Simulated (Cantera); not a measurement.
Feed: 1 mol Ti, 0.66 mol NH3, equilibrated at 0.00140 bar.

Method: chemical equilibrium by Gibbs-energy minimisation in Cantera with the NASA 1993 tables (ideal gas, pure condensed phases). Candidate condensed phases: Ti, TiN; 10 gas species. Mutual solubility and eutectic melting of coexisting phases are not modelled. TiN: taken at fixed stoichiometry. Condensed phases not in the tables: Ti2N, N, O or C dissolved in the metal. Equilibrium is a limit: real reactors are often held back by kinetics, nucleation or transport. All values below are at 1725 K.

Base state: H2 0.995, H 0.00495, Ti 9.29e-5 (mole fractions); condensed: Ti(β) + TiN(s).

Q: What changes in the equilibrium state with this change: NH3 from 0.66 to 22 mol?

A: 
| species | before | after |
|---|---|---|
| H2 | 0.995 | 0.755 |
| N2 | 1.81e-8 | 0.241 |
| H | 0.00495 | 0.00431 |
| Ti | 9.29e-5 | 2.55e-8 |
| Ti(β), mol | 0.340 | 0 |
| TiN(s), mol | 0.660 | 1.000 |
